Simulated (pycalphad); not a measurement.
## Effect of Si content in Mg-Si-Cu

All values are pycalphad results on the COST 507 light-alloy database (1999) (1 atm), not direct measurements. The data set is of 1999 and partly superseded. Amounts are mole fractions of atoms.

### Question
One of these alloys has its liquidus at 1165 K, its solidus at 752 K, and holds HCP_A3 0.69, MG2SI 0.31, CUMG2 0.01 at 425 K. Which?
A) Mg-1.27Si-0.21Cu (at.%)
B) Mg-10.2Si-0.21Cu (at.%)
C) Mg-2.55Si-0.21Cu (at.%)
D) Mg-15.3Si-0.21Cu (at.%)
E) Mg-7.65Si-0.21Cu (at.%)
F) Mg-5.1Si-0.21Cu (at.%)

### Answer
B, Mg-10.2Si-0.21Cu (at.%). The others: Mg-1.27Si-0.21Cu (at.%), liquidus 911, solidus 752; Mg-2.55Si-0.21Cu (at.%), liquidus 977, solidus 752; Mg-5.1Si-0.21Cu (at.%), liquidus 1061, solidus 752; Mg-7.65Si-0.21Cu (at.%), liquidus 1119, solidus 752; Mg-15.3Si-0.21Cu (at.%), liquidus 1238, solidus 752

Database names, with the compositions (at.%) that they take in these runs: MG2SI: Mg 67 Si 33; CUMG2: Mg 67 Cu 33. HCP_A3 is hcp.
